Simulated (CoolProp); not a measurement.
The fluid at 387.56 K and 0.0303 MPa expands adiabatically to 0.00418 MPa with isentropic efficiency 0.85. The same conditions are run with several fluids, on thermodynamics alone (safety and materials aside).

The numbers come from the reference Helmholtz-energy equation of state of each fluid (hexamethyldisiloxane (MM): Thol 2016; water: Wagner 2002; R1123: Akasaka 2020; nitrous oxide: Lemmon 2006; methanol: de Reuck 1993) in CoolProp.

Question: Rank hexamethyldisiloxane (MM), water, R1123, nitrous oxide, methanol by work (kJ/kg), highest first.

Answer: water (251), methanol (143), nitrous oxide (101), R1123 (59.5), hexamethyldisiloxane (MM) (32.2)

```csv
fluid,final temperature (K),final phase,final density (kg/m³)
hexamethyldisiloxane (MM),368.1,gas,0.222
water,302.9,"two-phase, vapour fraction 0.962",0.0312
R1123,323.7,gas,0.127
nitrous oxide,276.1,gas,0.0802
methanol,290.2,gas,0.0557
```
